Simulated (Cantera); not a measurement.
Standard-state values (1 bar) from the NASA 1993 polynomials, evaluated with Cantera. Values are per mole of reaction as written; species without (g) are pure solids or liquids, kept so even where they would boil at 1 bar. TiO: taken at fixed stoichiometry.

9 TiO(g) + 2 O₃(g) = 3 Ti₃O₅

| T (K) | ΔH° (kJ) | ΔS° (J/K) | ΔG° (kJ) | log10 K |
|---|---|---|---|---|
| 1298 | -7947.7 | -1876.1 | -5512.5 | 221.83 |
| 1448 | ? | ? | ? | ? |
| 1598 | -7877.2 | -1827.4 | -4957.0 | 162.03 |
| 1748 | ? | ? | ? | ? |
| 1898 | -7797.0 | -1781.5 | -4415.8 | 121.52 |

### Question
Complete the blanks.

### Answer

- 1448, ΔH° (kJ): -7913.8
- 1448, ΔS° (J/K): -1851.4
- 1448, ΔG° (kJ): -5232.9
- 1448, log10 K: 188.77
- 1748, ΔH° (kJ): -7838.3
- 1748, ΔS° (J/K): -1804.1
- 1748, ΔG° (kJ): -4684.7
- 1748, log10 K: 139.99
